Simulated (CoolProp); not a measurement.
A single-stage vapour-compression cycle with the fluid: evaporating at 306.15 K (dew point), condensing at 357.15 K (bubble point), superheat 2 K, subcooling 0 K, compressor efficiency 0.8, no pressure losses. The same conditions are run with several fluids, on thermodynamics alone (safety and materials aside).

Computed with CoolProp (reference Helmholtz-energy equation of state of each fluid (tetrahydrofuran: Fiedler 2023; sulfur dioxide: Gao 2016; R1234yf: Lemmon 2022; R124: de Vries 1995; propane: Lemmon 2009; R236FA: Pan 2012)).

```
fluid            cooling COP  pressure ratio  discharge temperature (K)  refrigerating effect (kJ/kg)  volumetric capacity (kJ/m³)
---------------  -----------  --------------  -------------------------  ----------------------------  ---------------------------
tetrahydrofuran         4.17            5.79                      377.8                           348                          301
sulfur dioxide          3.87            3.88                      425.8                           274                         3790
R1234yf                 2.34            3.22                      362.5                          57.0                         2670
R124                    3.18            3.53                      360.3                          80.0                         2370
propane                 2.63            2.91                      368.5                           157                         3920
R236FA                  3.07            3.88                      357.2                          74.2                         1740
```

The compression ends wet for: R236FA.
